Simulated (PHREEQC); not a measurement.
Part of a PHREEQC output (ion-association model, wateq4f.dat) (species under 1e-09 mol/kgw left out):

```
Initial solution 1.

-----------------------------Solution composition------------------------------

	Elements           Molality       Moles

	Na                2.300e-01   2.300e-01
	P                 2.300e-01   2.300e-01
	S(6)              3.200e-04   3.200e-04

----------------------------Description of solution----------------------------

                                       pH  =   4.268      Charge balance
                                       pe  =   4.000
                        Activity of water  =   0.992
                 Ionic strength (mol/kgw)  =   2.309e-01
                       Mass of water (kg)  =   1.000e+00
                 Total alkalinity (eq/kg)  =  -6.400e-04
                       Temperature (°C)  =  33.00
                  Electrical balance (eq)  =  -5.503e-15
 Percent error, 100*(Cat-|An|)/(Cat+|An|)  =  -0.00
                               Iterations  =  10
                                  Total H  = 1.114731e+02
                                  Total O  = 5.642750e+01

----------------------------Distribution of species----------------------------

                                               Log       Log       Log    mole V
   Species          Molality    Activity  Molality  Activity     Gamma  cm³/mol

   H+              6.829e-05   5.394e-05    -4.166    -4.268    -0.102      0.00
   H2O             5.551e+01   9.922e-01     1.744    -0.003     0.000     18.11
Na            2.300e-01
   Na+             2.298e-01   1.685e-01    -0.639    -0.773    -0.135     (0)
   NaHPO4-         8.999e-05   6.611e-05    -4.046    -4.180    -0.134     (0)
   NaSO4-          7.919e-05   5.817e-05    -4.101    -4.235    -0.134     (0)
P             2.300e-01
   H2PO4-          2.278e-01   1.673e-01    -0.642    -0.776    -0.134     (0)
   H3PO4           1.383e-03   1.458e-03    -2.859    -2.836     0.023     (0)
   HPO4-2          7.218e-04   2.012e-04    -3.142    -3.696    -0.555     (0)
   NaHPO4-         8.999e-05   6.611e-05    -4.046    -4.180    -0.134     (0)
S(6)          3.200e-04
   SO4-2           2.402e-04   6.557e-05    -3.619    -4.183    -0.564     (0)
   NaSO4-          7.919e-05   5.817e-05    -4.101    -4.235    -0.134     (0)
   HSO4-           5.750e-07   4.117e-07    -6.240    -6.385    -0.145     (0)

------------------------------Saturation indices-------------------------------

  Phase               SI** log IAP   log K(306 K,   1 atm)

  H2(g)           -16.54    -19.72   -3.18  H2
  H2O(g)           -1.31     -0.00    1.31  H2O
  Mirabilite       -5.01     -5.76   -0.75  Na2SO4:10H2O
  O2(g)           -47.49    -50.43   -2.95  O2
  Thenardite       -5.54     -5.73   -0.19  Na2SO4

**For a gas, SI = log10(fugacity). Fugacity = pressure * phi / 1 atm.
  For ideal gases, phi = 1.
```

What share of the S does its main species hold, and what mean charge does dissolved S carry?

SO4-2 holds 75 % of the S; over all its species the charge per S is -1.75.

Precipitation was switched off in this run. H3PO4, which wateq4f.dat lacks, is added to it with the constant of phreeqc.dat. Rows of some solids may be left out of the saturation table. The pe isn't typed and stays at its default of 4, so the indices of metals, sulfur and redox gases mean little. Solids whose constants lack an enthalpy keep their 25 °C log K in the table.
